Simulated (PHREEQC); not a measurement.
PHREEQC input (ion-association model, phreeqc.dat):

```
SOLUTION 1
  temp 10
  units mmol/kgw
  pH 1.89
  pe 12.5
  Na 109
  K 0.0449
  Ca 2.66
  Mg 4.6
  Cl 28.5
  S(6) 57.8
  Al 0.0703
  Br 2.32
  B 0.021
  Cu(2) 0.375
  O(0) 0.52
END
```

Output (species under 1e-10 mol/kgw left out):

```
Initial solution 1.

-----------------------------Solution composition------------------------------

	Elements           Molality       Moles

	Al                7.030e-05   7.030e-05
	B                 2.100e-05   2.100e-05
	Br                2.320e-03   2.320e-03
	Ca                2.660e-03   2.660e-03
	Cl                2.850e-02   2.850e-02
	Cu(2)             3.750e-04   3.750e-04
	K                 4.490e-05   4.490e-05
	Mg                4.600e-03   4.600e-03
	Na                1.090e-01   1.090e-01
	O(0)              5.200e-04   5.200e-04
	S(6)              5.780e-02   5.780e-02

----------------------------Description of solution----------------------------

                                       pH  =   1.890
                                       pe  =  12.500
    Specific Conductance (µS/cm,  10°C)  = 10393
                        Density (g/cm³)  =   1.00784
                               Volume (L)  =   1.00169
                        Activity of water  =   0.996
                 Ionic strength (mol/kgw)  =   1.653e-01
                       Mass of water (kg)  =   1.000e+00
                 Total alkalinity (eq/kg)  =  -2.987e-02
                       Temperature (°C)  =  10.00
                  Electrical balance (eq)  =   7.974e-03
 Percent error, 100*(Cat-|An|)/(Cat+|An|)  =   3.19
                               Iterations  =   7
                                  Total H  = 1.110424e+02
                                  Total O  = 5.573800e+01

---------------------------------Redox couples---------------------------------

	Redox couple             pe  Eh (volts)

	O(-2)/O(0)          20.0471      1.1262

----------------------------Distribution of species----------------------------

                                               Log       Log       Log    mole V
   Species          Molality    Activity  Molality  Activity     Gamma  cm³/mol

   H+              1.593e-02   1.288e-02    -1.798    -1.890    -0.092      0.00
   H2O             5.551e+01   9.964e-01     1.744    -0.002     0.000     18.02
Al            7.030e-05
   AlSO4+          4.657e-05   3.478e-05    -4.332    -4.459    -0.127     (0)
   Al(SO4)2-       1.561e-05   1.166e-05    -4.807    -4.933    -0.127     (0)
   Al+3            8.011e-06   1.184e-06    -5.096    -5.927    -0.831    -40.02
   AlHSO4+2        1.077e-07   3.591e-08    -6.968    -7.445    -0.477     (0)
   AlOH+2          9.833e-10   3.318e-10    -9.007    -9.479    -0.472    -26.53
B             2.100e-05
   H3BO3           2.100e-05   2.181e-05    -4.678    -4.661     0.017     37.81
Br            2.320e-03
   Br-             2.320e-03   1.662e-03    -2.635    -2.779    -0.145     23.87
Ca            2.660e-03
   Ca+2            1.603e-03   5.563e-04    -2.795    -3.255    -0.460    -17.70
   CaSO4           9.647e-04   1.002e-03    -3.016    -2.999     0.017      6.79
   CaHSO4+         9.258e-05   7.036e-05    -4.033    -4.153    -0.119     (0)
Cl            2.850e-02
   Cl-             2.850e-02   2.094e-02    -1.545    -1.679    -0.134     17.68
   CuCl+           2.716e-06   2.003e-06    -5.566    -5.698    -0.132      5.93
   CuCl2           1.828e-08   1.899e-08    -7.738    -7.722     0.017      8.95
Cu(2)         3.750e-04
   Cu+2            2.175e-04   7.701e-05    -3.663    -4.113    -0.451    -25.87
   CuSO4           1.548e-04   1.608e-04    -3.810    -3.794     0.017     10.72
   CuCl+           2.716e-06   2.003e-06    -5.566    -5.698    -0.132      5.93
   CuCl2           1.828e-08   1.899e-08    -7.738    -7.722     0.017      8.95
K             4.490e-05
   K+              4.242e-05   3.103e-05    -4.372    -4.508    -0.136      8.68
   KSO4-           2.477e-06   1.888e-06    -5.606    -5.724    -0.118     33.84
Mg            4.600e-03
   Mg+2            2.824e-03   1.037e-03    -2.549    -2.984    -0.435    -20.50
   MgSO4           1.776e-03   1.845e-03    -2.750    -2.734     0.017      5.12
Na            1.090e-01
   Na+             1.036e-01   7.902e-02    -0.984    -1.102    -0.118     -1.93
   NaSO4-          5.361e-03   4.086e-03    -2.271    -2.389    -0.118     17.19
O(0)          5.200e-04
   O2              2.600e-04   2.701e-04    -3.585    -3.568     0.017     28.95
S(6)          5.780e-02
   SO4-2           3.553e-02   1.140e-02    -1.449    -1.943    -0.493     12.97
   HSO4-           1.384e-02   1.052e-02    -1.859    -1.978    -0.119     39.20
   NaSO4-          5.361e-03   4.086e-03    -2.271    -2.389    -0.118     17.19
   MgSO4           1.776e-03   1.845e-03    -2.750    -2.734     0.017      5.12
   CaSO4           9.647e-04   1.002e-03    -3.016    -2.999     0.017      6.79
   CuSO4           1.548e-04   1.608e-04    -3.810    -3.794     0.017     10.72
   CaHSO4+         9.258e-05   7.036e-05    -4.033    -4.153    -0.119     (0)
   AlSO4+          4.657e-05   3.478e-05    -4.332    -4.459    -0.127     (0)
   Al(SO4)2-       1.561e-05   1.166e-05    -4.807    -4.933    -0.127     (0)
   KSO4-           2.477e-06   1.888e-06    -5.606    -5.724    -0.118     33.84
   AlHSO4+2        1.077e-07   3.591e-08    -6.968    -7.445    -0.477     (0)

------------------------------Saturation indices-------------------------------

  Phase               SI** log IAP   log K(283 K,   1 atm)

  Al(OH)3(a)      -12.09     -0.26   11.83  Al(OH)3
  Alunite         -15.40    -14.84    0.55  KAl3(SO4)2(OH)6
  Gibbsite         -9.26     -0.26    9.00  Al(OH)3
  Gypsum           -0.61     -5.20   -4.59  CaSO4:2H2O
  H2(g)           -28.81    -31.86   -3.05  H2
  H2O(g)           -1.91     -0.00    1.91  H2O
  Halite           -4.34     -2.78    1.56  NaCl
  O2(g)            -0.80     -3.57   -2.77  O2
  Sylvite          -7.01     -6.19    0.82  KCl

**For a gas, SI = log10(fugacity). Fugacity = pressure * phi / 1 atm.
  For ideal gases, phi = 1.
```

Precipitation was switched off in this run. Species that the database lacks are ignored. At this temperature some constants are extrapolated from 25 °C, and those without enthalpy data are left unchanged. Rows of some solids may be left out of the saturation table. Solids whose constants lack an enthalpy keep their 25 °C log K in the table.
